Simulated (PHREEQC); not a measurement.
PHREEQC input (ion-association model, phreeqc.dat):

```
SOLUTION 1
  temp 25
  units mol/kgw
  pH 7 charge
  P 0.089
  Na 0.089
  S(6) 0.0068
END
```

Output (species under 1e-12 mol/kgw left out):

```
Initial solution 1.

-----------------------------Solution composition------------------------------

	Elements           Molality       Moles

	Na                8.900e-02   8.900e-02
	P                 8.900e-02   8.900e-02
	S(6)              6.800e-03   6.800e-03

----------------------------Description of solution----------------------------

                                       pH  =   2.878      Charge balance
                                       pe  =   4.000
    Specific Conductance (µS/cm,  25°C)  = 6857
                        Density (g/cm³)  =   1.00518
                               Volume (L)  =   1.00613
                        Activity of water  =   0.997
                 Ionic strength (mol/kgw)  =   9.522e-02
                       Mass of water (kg)  =   1.000e+00
                 Total alkalinity (eq/kg)  =  -1.360e-02
                       Temperature (°C)  =  25.00
                  Electrical balance (eq)  =   2.429e-16
 Percent error, 100*(Cat-|An|)/(Cat+|An|)  =   0.00
                               Iterations  =  10
                                  Total H  = 1.112040e+02
                                  Total O  = 5.588942e+01

----------------------------Distribution of species----------------------------

                                               Log       Log       Log    mole V
   Species          Molality    Activity  Molality  Activity     Gamma  cm³/mol

   H+              1.600e-03   1.324e-03    -2.796    -2.878    -0.082      0.00
   OH-             9.961e-12   7.623e-12   -11.002   -11.118    -0.116     -3.74
   H2O             5.551e+01   9.968e-01     1.744    -0.001     0.000     18.07
Na            8.900e-02
   Na+             8.808e-02   6.940e-02    -1.055    -1.159    -0.104     -1.10
   NaSO4-          9.216e-04   7.291e-04    -3.035    -3.137    -0.102     16.24
   NaHPO4-         4.908e-07   3.883e-07    -6.309    -6.411    -0.102     40.36
P             8.900e-02
   H2PO4-          7.733e-02   6.118e-02    -1.112    -1.213    -0.102     33.58
   H3PO4           1.166e-02   1.192e-02    -1.933    -1.924     0.010     47.41
   HPO4-2          7.510e-06   2.870e-06    -5.124    -5.542    -0.418      7.76
   NaHPO4-         4.908e-07   3.883e-07    -6.309    -6.411    -0.102     40.36
S(6)          6.800e-03
   SO4-2           5.534e-03   2.096e-03    -2.257    -2.679    -0.422     15.56
   NaSO4-          9.216e-04   7.291e-04    -3.035    -3.137    -0.102     16.24
   HSO4-           3.441e-04   2.698e-04    -3.463    -3.569    -0.106     40.53

------------------------------Saturation indices-------------------------------

  Phase               SI** log IAP   log K(298 K,   1 atm)

  H2(g)           -13.81    -16.91   -3.10  H2
  H2O(g)           -1.50     -0.00    1.50  H2O
  O2(g)           -55.68    -58.57   -2.89  O2

**For a gas, SI = log10(fugacity). Fugacity = pressure * phi / 1 atm.
  For ideal gases, phi = 1.
```

No solid was allowed to form. Complexes and solids missing from the database can't appear. Rows of some solids may be left out of the saturation table. The pe isn't typed and stays at its default of 4, so the indices of metals, sulfur and redox gases mean little.
